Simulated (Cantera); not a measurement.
Cantera run:

```python
import numpy as np
import cantera as ct

gas_names = [...]  # 136 gases of nasa_gas.yaml made of C, H, N, O
cond_names = """
    C(gr) C6H6(L) C7H8(L) C8H18(L),n-octa H2O(s) H2O(L)
""".split()


# ... load() reads the species with a 1 bar reference pressure and builds the phases ...
atoms = {
    'C': {'C': 1},
    'H2O': {'H': 2, 'O': 1},
    'H2': {'H': 2},
    'NH3': {'N': 1, 'H': 3},
}
top_T = {'C(gr)': 4500}  # K; cautious upper limits of use, not melting points


# ... equilibrate(T, P, feed) seeds the gas with the atoms and calls Mixture.equilibrate('TP', solver="vcs", rtol=1e-11, max_steps=5000) ...
results = []
feed = {'C': 1, 'H2O': 0.59, 'H2': 92, 'NH3': 1.7}  # mol
P = 25  # Pa
for T in [1900, 2050, 2200, 2350, 2500, 2650, 2800, 2950]:
    mix = equilibrate(T, P, feed)
    results.append((T, P, feed, dict(zip(mix.species_names, mix.species_moles))))

top = {s: max(r[3][s] / sum(r[3][g] for g in gas_names) for r in results) for s in gas_names}
cols = sorted((s for s in top if top[s] > 1e-06), key=lambda s: -top[s])[:8]
seen = [c for c in cond_names if any(r[3].get(c, 0) > 1e-12 for r in results)]
print("log10 of partial pressures in bar; condensed amounts in mol")
print(f"{'T/K':>10s}" + "".join(f"{s[:9]:>10s}" for s in cols + seen))
for T, P, feed, n in results:
    ng = sum(n[g] for g in gas_names)
    print(f"{T:10.4g}" + "".join(f"{np.log10(max(n[s] / ng * P / 1e5, 1e-99)):10.3f}" for s in cols)
          + "".join(f"{n.get(c, 0):10.4g}" for c in seen))
```

Result:

```
log10 of partial pressures in bar; condensed amounts in mol
       T/K         H        H2        N2        CO         C       HCN C2H2,acet        CN     C(gr)
      1900    -4.916    -3.631    -5.691    -5.827   -11.502    -6.672    -7.049    -9.691    0.2509
      2050    -4.480    -3.672    -5.729    -5.846   -10.060    -6.448    -6.646    -8.836   0.06481
      2200    -4.131    -3.763    -5.778    -5.886    -8.949    -6.424    -6.620    -8.240         0
      2350    -3.876    -3.944    -5.845    -5.951    -8.006    -6.492    -6.751    -7.760         0
      2500    -3.721    -4.243    -5.914    -6.024    -7.206    -6.656    -7.063    -7.372         0
      2650    -3.649    -4.639    -5.951    -6.076    -6.657    -7.014    -7.791    -7.175         0
      2800    -3.622    -5.069    -5.960    -6.100    -6.393    -7.585    -8.969    -7.213         0
      2950    -3.612    -5.485    -5.962    -6.109    -6.316    -8.272   -10.378    -7.406         0
```

Cantera equilibrium calculation (NASA polynomials, part measured and part estimated; ideal gas, pure solids and liquids).
